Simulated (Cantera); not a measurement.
A Cantera script and what it prints.

```python
import numpy as np
import cantera as ct

gas_names = """
    C CCL CCL2 CCL3 CCL4 C2 C2CL2 C2CL4 C2CL6 C3 C4 C5 CL CL2 Si SiC SiC2 SiCL SiCL2 SiCL3 SiCL4 Si2
    Si2C Si3
""".split()
cond_names = """
    C(gr) Si(cr) Si(L) SiC(b)
""".split()


# ... load() reads the species with a 1 bar reference pressure and builds the phases ...
atoms = {
    'CCl4': {'C': 1, 'CL': 4},
    'Si': {'Si': 1},
}
top_T = {'C(gr)': 4500, 'SiC(b)': 3050}  # K; cautious upper limits of use, not melting points


# ... equilibrate(T, P, feed) seeds the gas with the atoms and calls Mixture.equilibrate('TP', solver="vcs", rtol=1e-11, max_steps=5000) ...
results = []
feed = {'CCl4': 1, 'Si': 0.17}  # mol
P = 1000  # Pa
for T in [3023, 3073, 3123, 3173, 3223, 3273, 3323, 3373]:
    mix = equilibrate(T, P, feed)
    results.append((T, P, feed, dict(zip(mix.species_names, mix.species_moles))))
    x = sorted(zip(gas.X, gas.species_names), reverse=True)
    print(f"T = {T:g} K  P = {P:g} Pa  gas = {mix.phase_moles(0):.4g} mol")
    print("   x: " + "  ".join(f"{s} {v:.3e}" for v, s in x if v > 0.0001))
    print("   condensed (mol): " + ("  ".join(f"{mix.phase(i).name} {mix.phase_moles(i):.4g}"
          for i in range(1, mix.n_phases) if mix.phase_moles(i) > 1e-12) or "none"))
```

It prints:

```
T = 3023 K  P = 1000 Pa  gas = 4.377 mol
   x: CL 9.099e-01  C3 3.979e-02  Si 1.914e-02  SiC2 1.687e-02  C 6.298e-03  C2 4.060e-03  SiCL 1.686e-03  SiCL2 1.023e-03  C5 7.804e-04  C4 1.435e-04
   condensed (mol): C(gr) 0.2464
T = 3073 K  P = 1000 Pa  gas = 4.476 mol
   x: CL 8.910e-01  C3 5.426e-02  Si 1.952e-02  SiC2 1.647e-02  C 9.322e-03  C2 5.989e-03  SiCL 1.310e-03  C5 1.075e-03  SiCL2 5.652e-04  C4 2.100e-04
   condensed (mol): none
T = 3123 K  P = 1000 Pa  gas = 4.496 mol
   x: CL 8.876e-01  C3 5.392e-02  Si 2.181e-02  SiC2 1.437e-02  C 1.230e-02  C2 7.112e-03  SiCL 1.143e-03  C5 8.790e-04  SiCL2 3.604e-04  C4 2.017e-04
   condensed (mol): none
T = 3173 K  P = 1000 Pa  gas = 4.517 mol
   x: CL 8.838e-01  C3 5.312e-02  Si 2.394e-02  C 1.605e-02  SiC2 1.235e-02  C2 8.351e-03  SiCL 9.862e-04  C5 7.134e-04  SiCL2 2.295e-04  C4 1.919e-04  SiC 1.055e-04
   condensed (mol): none
T = 3223 K  P = 1000 Pa  gas = 4.541 mol
   x: CL 8.795e-01  C3 5.181e-02  Si 2.586e-02  C 2.070e-02  SiC2 1.045e-02  C2 9.690e-03  SiCL 8.435e-04  C5 5.728e-04  C4 1.803e-04  SiCL2 1.460e-04  SiC 1.126e-04
   condensed (mol): none
T = 3273 K  P = 1000 Pa  gas = 4.568 mol
   x: CL 8.746e-01  C3 4.992e-02  Si 2.756e-02  C 2.637e-02  C2 1.110e-02  SiC2 8.718e-03  SiCL 7.159e-04  C5 4.534e-04  C4 1.670e-04  SiC 1.181e-04
   condensed (mol): none
T = 3323 K  P = 1000 Pa  gas = 4.597 mol
   x: CL 8.692e-01  C3 4.744e-02  C 3.319e-02  Si 2.902e-02  C2 1.253e-02  SiC2 7.166e-03  SiCL 6.040e-04  C5 3.526e-04  C4 1.520e-04  SiC 1.218e-04  CCL 1.008e-04
   condensed (mol): none
T = 3373 K  P = 1000 Pa  gas = 4.63 mol
   x: CL 8.632e-01  C3 4.437e-02  C 4.125e-02  Si 3.023e-02  C2 1.394e-02  SiC2 5.805e-03  SiCL 5.070e-04  C5 2.684e-04  C4 1.356e-04  SiC 1.237e-04  CCL 1.030e-04
   condensed (mol): none
```

Equilibrium computed with Cantera from the NASA thermochemical tables; the gas is ideal and each condensed phase is pure. The tables' values for SiCl, CCl are old estimates; treat these amounts as uncertain.
